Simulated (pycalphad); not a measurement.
An equivalent pycalphad script:

```python
from pycalphad import Database, equilibrium, calculate, variables as v
import numpy as np
db = Database('COST507.tdb')
comps = ['AL', 'N', 'VA']
phases = ['ALN', 'FCC_A1', 'GAS', 'LIQUID']
eq = equilibrium(db, comps, phases, {v.X('N'): 0.1778, v.T: np.arange(1850, 499, -40), v.P: 101325, v.N: 1}, output=['HM', 'SM'])
```

All values are pycalphad results on the COST 507 light-alloy database (1999) (1 atm), not direct measurements. The database dates from 1999; later assessments differ in places, in temperatures and in the compounds included. Phase fractions are per mole of atoms. Diffusion is slow at the low end, where real alloys seldom reach equilibrium.

Results at three of the temperatures:

```
T = 1490.00 K, P = 101325 Pa, N = 1 mol of atoms
G = -123563 J/mol, H = -16886 J/mol, S = 71.60 J/(mol K)  (SER reference)
chemical potentials (J/mol): Al -82068, N -315446
phase             fraction      x(Al)       x(N)
LIQUID              0.6453     0.9993   0.000719
ALN                 0.3547     0.5000     0.5000
```

```
T = 1010.00 K, P = 101325 Pa, N = 1 mol of atoms
G = -91751 J/mol, H = -30911 J/mol, S = 60.24 J/(mol K)  (SER reference)
chemical potentials (J/mol): Al -43415, N -315273
phase             fraction      x(Al)       x(N)
LIQUID              0.6448     0.9997   0.000305
ALN                 0.3552     0.5000     0.5000
```

```
T = 970.00 K, P = 101325 Pa, N = 1 mol of atoms
G = -89365 J/mol, H = -32072 J/mol, S = 59.06 J/(mol K)  (SER reference)
chemical potentials (J/mol): Al -40482, N -315414
phase             fraction      x(Al)       x(N)
LIQUID              0.6448     0.9997   0.000274
ALN                 0.3552     0.5000     0.5000
```

Changes of the phase set, refined by bisection:

```csv
T (K),phases above,phases below
933.3,ALN + LIQUID,ALN + FCC_A1
```

Database names, with the compositions (at.%) that they take in these runs: ALN: Al 50 N 50. FCC_A1 is fcc.
